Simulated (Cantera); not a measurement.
What does this Cantera script print?

```python
import numpy as np
import cantera as ct

gas_names = [...]  # 151 gases of nasa_gas.yaml made of C, H, N, O, Si
cond_names = """
    C(gr) C6H6(L) C7H8(L) C8H18(L),n-octa H2O(s) H2O(L) Si(cr) Si(L) SiC(b) SiO2(Lqz) SiO2(hqz) SiO2(L)
    Si2N2O(s) Si3N4(a)
""".split()


# ... load() reads the species with a 1 bar reference pressure and builds the phases ...
atoms = {
    'SiC': {'Si': 1, 'C': 1},
    'N2O': {'N': 2, 'O': 1},
    'H2': {'H': 2},
}
top_T = {'C(gr)': 4500, 'SiC(b)': 3050, 'Si2N2O(s)': 2100, 'Si3N4(a)': 2400}  # K; cautious upper limits of use, not melting points


# ... equilibrate(T, P, feed) seeds the gas with the atoms and calls Mixture.equilibrate('TP', solver="vcs", rtol=1e-11, max_steps=5000) ...
results = []
P = 133.322  # Pa
for T in [1125, 1225, 1325, 1425, 1525, 1625, 1725, 1825, 1925, 2025]:
    for m in [41, 61, 90, 130, 200, 290, 430, 630, 930]:
        feed = {'SiC': 1, 'N2O': 0.013, 'H2': m}  # mol
        mix = equilibrate(T, P, feed)
        results.append((T, P, feed, dict(zip(mix.species_names, mix.species_moles))))

for T, P, feed, n in results:
    print(f"{T:7g} {feed['H2']:10.4g}  " + (" + ".join(c for c in cond_names if n.get(c, 0) > 1e-12) or "gas only"))
```

Result:

```
   1125         41  C(gr) + SiC(b) + Si2N2O(s)
   1125         61  SiC(b) + Si2N2O(s)
   1125         90  SiC(b) + Si2N2O(s)
   1125        130  SiC(b) + Si2N2O(s)
   1125        200  SiC(b) + Si2N2O(s)
   1125        290  SiC(b) + Si2N2O(s)
   1125        430  SiC(b) + Si2N2O(s)
   1125        630  SiC(b) + Si2N2O(s)
   1125        930  SiC(b) + Si2N2O(s)
   1225         41  SiC(b) + Si2N2O(s)
   1225         61  SiC(b) + Si2N2O(s)
   1225         90  SiC(b) + Si2N2O(s)
   1225        130  SiC(b) + Si2N2O(s)
   1225        200  SiC(b) + Si2N2O(s)
   1225        290  SiC(b) + Si2N2O(s)
   1225        430  SiC(b) + Si2N2O(s)
   1225        630  SiC(b) + Si2N2O(s)
   1225        930  SiC(b) + Si2N2O(s)
   1325         41  SiC(b) + Si2N2O(s)
   1325         61  SiC(b)
   1325         90  SiC(b)
   1325        130  SiC(b)
   1325        200  SiC(b)
   1325        290  SiC(b)
   1325        430  SiC(b)
   1325        630  SiC(b)
   1325        930  SiC(b)
   1425         41  SiC(b)
   1425         61  SiC(b)
   1425         90  SiC(b)
   1425        130  SiC(b)
   1425        200  SiC(b)
   1425        290  SiC(b)
   1425        430  SiC(b)
   1425        630  SiC(b)
   1425        930  SiC(b)
   1525         41  SiC(b)
   1525         61  SiC(b)
   1525         90  SiC(b)
   1525        130  SiC(b)
   1525        200  SiC(b)
   1525        290  SiC(b)
   1525        430  SiC(b)
   1525        630  SiC(b)
   1525        930  SiC(b)
   1625         41  SiC(b)
   1625         61  SiC(b)
   1625         90  SiC(b)
   1625        130  SiC(b)
   1625        200  SiC(b)
   1625        290  SiC(b)
   1625        430  SiC(b)
   1625        630  SiC(b)
   1625        930  SiC(b)
   1725         41  SiC(b)
   1725         61  SiC(b)
   1725         90  SiC(b)
   1725        130  SiC(b)
   1725        200  SiC(b)
   1725        290  SiC(b)
   1725        430  SiC(b)
   1725        630  SiC(b)
   1725        930  SiC(b)
   1825         41  SiC(b)
   1825         61  SiC(b)
   1825         90  SiC(b)
   1825        130  SiC(b)
   1825        200  SiC(b)
   1825        290  SiC(b)
   1825        430  SiC(b)
   1825        630  SiC(b)
   1825        930  SiC(b)
   1925         41  SiC(b)
   1925         61  SiC(b)
   1925         90  SiC(b)
   1925        130  SiC(b)
   1925        200  SiC(b)
   1925        290  SiC(b)
   1925        430  SiC(b)
   1925        630  SiC(b)
   1925        930  SiC(b)
   2025         41  C(gr) + SiC(b)
   2025         61  C(gr) + SiC(b)
   2025         90  C(gr) + SiC(b)
   2025        130  C(gr) + SiC(b)
   2025        200  C(gr) + SiC(b)
   2025        290  C(gr) + SiC(b)
   2025        430  C(gr)
   2025        630  gas only
   2025        930  gas only
```

Equilibrium computed with Cantera from the NASA thermochemical tables; the gas is ideal and each condensed phase is pure. Mutual solubility and eutectic melting of coexisting phases are not modelled.
